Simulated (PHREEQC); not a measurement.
Consider water at 25 °C with 7 mmol/kgw HBr, 140 mmol/kgw FeCl3 and 0.17 mmol/kgw CuCl2. Closed to the air; pH follows from the charge balance.

The numbers come from PHREEQC with the ion-association model, phreeqc.dat.

**Question.** Give the saturation index SI = log(IAP/K) of Hematite (Fe2O3), Fe(OH)3(a) (Fe(OH)3), Goethite (FeOOH), before anything precipitates. Which could form?

**Answer.** Hematite +9.56; Fe(OH)3(a) -2.12; Goethite +3.78. Supersaturated: Hematite, Goethite. (pH 1.78.)
